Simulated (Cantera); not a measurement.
Adiabatic ignition

An adiabatic, constant-volume homogeneous reactor starts with 2.99 % C₂H₄, 20.4 % O₂, 76.6 % N₂, equivalence ratio 0.44, at 1325 K and 0.660 bar.

Cantera simulation using GRI-Mech 3.0 (53 species, 325 reactions); the numbers are that mechanism's predictions, not measurements. GRI-Mech 3.0 was tuned for natural gas; its chemistry of ethylene as a main component is partial and can be far from experiment.

| t (s) | T (K) | P (bar) | x C₂H₄ | x O₂ | x C₂H | x OH | x NO₂ |
|---|---|---|---|---|---|---|---|
| 6.00e-6 | 1325 | 0.660 | 0.0299 | 0.204 | <1e-12 | 1.83e-11 | <1e-12 |
| 1.91e-5 | 1325 | 0.660 | 0.0299 | 0.204 | <1e-12 | 1.98e-10 | <1e-12 |
| 6.07e-5 | 1325 | 0.660 | 0.0299 | 0.204 | <1e-12 | 4.98e-8 | <1e-12 |
| 0.000193 | 2142 | 1.10 | <1e-12 | 0.111 | <1e-12 | 0.0125 | 8.08e-9 |
| 0.000614 | 2472 | 1.24 | <1e-12 | 0.112 | <1e-12 | 0.00948 | 3.62e-7 |
| 0.00195 | 2500 | 1.26 | <1e-12 | 0.111 | <1e-12 | 0.00858 | 1.52e-6 |
| 0.00621 | 2492 | 1.25 | <1e-12 | 0.109 | <1e-12 | 0.00836 | 4.44e-6 |
| 0.0198 | 2480 | 1.24 | <1e-12 | 0.106 | <1e-12 | 0.00802 | 8.99e-6 |
| 0.0629 | 2475 | 1.24 | <1e-12 | 0.105 | <1e-12 | 0.00787 | 1.09e-5 |
| 0.200 | 2475 | 1.24 | <1e-12 | 0.105 | <1e-12 | 0.00787 | 1.10e-5 |
x: mole fraction; the columns are a selection and need not sum to one.

```json
{
  "time_of_steepest_temperature_rise": "0.145 ms",
  "temperature at 0.200 s": "2475 K",
  "equilibrium_temperature": "2475 K",
  "x(C₂H₄) at 0.200 s": "<1e-12 (gas-phase equilibrium <1e-12)",
  "x(O₂) at 0.200 s": "0.105 (gas-phase equilibrium 0.105)",
  "x(C₂H) at 0.200 s": "<1e-12 (gas-phase equilibrium <1e-12)"
}
```
